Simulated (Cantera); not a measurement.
Charge: 1 mol TiN, 0.53 mol H2O, 7.7 mol N2, equilibrated at 0.00133 bar.

Method: chemical equilibrium by Gibbs-energy minimisation in Cantera with the NASA 1993 tables (ideal gas, pure condensed phases). Candidate condensed phases: H2O, Ti, TiN, TiO, TiO2, Ti2O3, Ti3O5, Ti4O7; 27 gas species. Mutual solubility and eutectic melting of coexisting phases are not modelled. TiN: taken at fixed stoichiometry. Rates play no part.

### Question
At 1573 K, list the 4 most abundant gas species with their mole fractions, and the condensed phases.

### Answer
N2 0.937, H2 0.0629, H 0.000279, H2O 1.66e-5. Condensed: TiN(s) + Ti2O3(s).
